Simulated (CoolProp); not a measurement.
The fluid at 298.15 K and 1.16 MPa flows at 1.5 m/s in a round tube of 50 mm bore and 1.5 µm roughness, fully developed (64/Re and Nu = 3.66 if laminar; Colebrook and Gnielinski if turbulent). The same conditions are run with several fluids, on thermodynamics alone (safety and materials aside).

Model: reference Helmholtz-energy equation of state of each fluid (R1234yf: Lemmon 2022; n-pentane: Thol 2019; n-nonane: Lemmon 2006; R124: de Vries 1995; ethylbenzene: Zhou 2012), in CoolProp.

| fluid | Reynolds number | Darcy friction factor | pressure drop (Pa/m) | heat-transfer coefficient (W/(m² K)) | mass flow (kg/h) |
|---|---|---|---|---|---|
| R1234yf | 559000 | 0.0133 | 329 | 2360 | 11600 |
| n-pentane | 256000 | 0.0152 | 213 | 2290 | 6600 |
| n-nonane | 81000 | 0.0189 | 305 | 1570 | 7580 |
| R124 | 404000 | 0.0141 | 430 | 2220 | 14400 |
| ethylbenzene | 105000 | 0.0180 | 349 | 1740 | 9150 |

Transport values come from each fluid's own correlations; those of R1234yf, n-pentane, R124, ethylbenzene are estimates that may be off by 10 % or more.
